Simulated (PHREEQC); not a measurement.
Part of a PHREEQC output (ion-association model, phreeqc.dat) (species under 1e-09 mol/kgw left out):

```
Initial solution 1.

-----------------------------Solution composition------------------------------

	Elements           Molality       Moles

	K                 4.900e-03   4.900e-03
	Na                1.170e-04   1.170e-04
	P                 4.958e-03   4.958e-03

----------------------------Description of solution----------------------------

                                       pH  =   5.251      Charge balance
                                       pe  =   4.000
    Specific Conductance (µS/cm,  25°C)  = 503
                        Density (g/cm³)  =   0.99751
                               Volume (L)  =   1.00317
                        Activity of water  =   1.000
                 Ionic strength (mol/kgw)  =   5.090e-03
                       Mass of water (kg)  =   1.000e+00
                 Total alkalinity (eq/kg)  =   5.850e-05
                       Temperature (°C)  =  25.00
                  Electrical balance (eq)  =   1.107e-15
 Percent error, 100*(Cat-|An|)/(Cat+|An|)  =   0.00
                               Iterations  =   9
                                  Total H  = 1.110223e+02
                                  Total O  = 5.552605e+01

----------------------------Distribution of species----------------------------

                                               Log       Log       Log    mole V
   Species          Molality    Activity  Molality  Activity     Gamma  cm³/mol

   H+              6.012e-06   5.610e-06    -5.221    -5.251    -0.030      0.00
   OH-             1.949e-09   1.804e-09    -8.710    -8.744    -0.034     -4.07
   H2O             5.551e+01   9.998e-01     1.744    -0.000     0.000     18.07
K             4.900e-03
   K+              4.900e-03   4.535e-03    -2.310    -2.343    -0.034      9.04
   KHPO4-          4.782e-07   4.439e-07    -6.320    -6.353    -0.032     38.15
Na            1.170e-04
   Na+             1.170e-04   1.085e-04    -3.932    -3.965    -0.033     -1.42
   NaHPO4-         1.144e-08   1.062e-08    -7.942    -7.974    -0.032     33.81
P             4.958e-03
   H2PO4-          4.887e-03   4.536e-03    -2.311    -2.343    -0.032     33.25
   HPO4-2          6.776e-05   5.020e-05    -4.169    -4.299    -0.130      6.86
   H3PO4           3.743e-06   3.747e-06    -5.427    -5.426     0.001     47.41
   KHPO4-          4.782e-07   4.439e-07    -6.320    -6.353    -0.032     38.15
   NaHPO4-         1.144e-08   1.062e-08    -7.942    -7.974    -0.032     33.81

------------------------------Saturation indices-------------------------------

  Phase               SI** log IAP   log K(298 K,   1 atm)

  H2(g)           -18.55    -21.65   -3.10  H2
  H2O(g)           -1.50     -0.00    1.50  H2O
  O2(g)           -46.18    -49.08   -2.89  O2

**For a gas, SI = log10(fugacity). Fugacity = pressure * phi / 1 atm.
  For ideal gases, phi = 1.
```

What share of the P does its main species hold, and what mean charge does dissolved P carry?

H2PO4- holds 99 % of the P; over all its species the charge per P is -1.01.

Precipitation was switched off in this run. Rows of some solids may be left out of the saturation table. The pe isn't typed and stays at its default of 4, so the indices of metals, sulfur and redox gases mean little.
